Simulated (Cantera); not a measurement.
A closed system holds: 1 mol SiH₄, 0.31 mol C₂H₄, a varied amount of H₂, held at 24.0 mbar.

Cantera equilibrium calculation (NASA polynomials, part measured and part estimated; ideal gas, pure solids and liquids). Candidate condensed phases: C, C₆H₆, C₇H₈, C₈H₁₈, Si, SiC; 87 gas species. Mutual solubility and eutectic melting of coexisting phases are not modelled. Kinetics and transport are ignored.

Stable condensed phases, one row left out:

```
T in K \ n(H₂) in mol
           74  110  150  220  320  450  650  930 1300
   1950     A    A    A    A    B    B    B    B    B
   1900     A    A    A    A    A    A    B    B    B
   1850     A    A    A    A    A    A    A    A    B
   1750     A    A    A    A    A    A    A    A    A
   1700     A    A    A    A    A    A    A    A    A
   1650     A    A    A    A    A    A    A    A    A
   1600     A    A    A    A    A    A    A    A    A
   1550     A    A    A    A    A    A    A    A    A
   1500     A    A    A    A    A    A    A    A    A
```

A: Si + SiC; B: SiC.

### Question
Give the row for 1800 K.

### Answer
74: Si + SiC; 110: Si + SiC; 150: Si + SiC; 220: Si + SiC; 320: Si + SiC; 450: Si + SiC; 650: Si + SiC; 930: Si + SiC; 1300: Si + SiC.
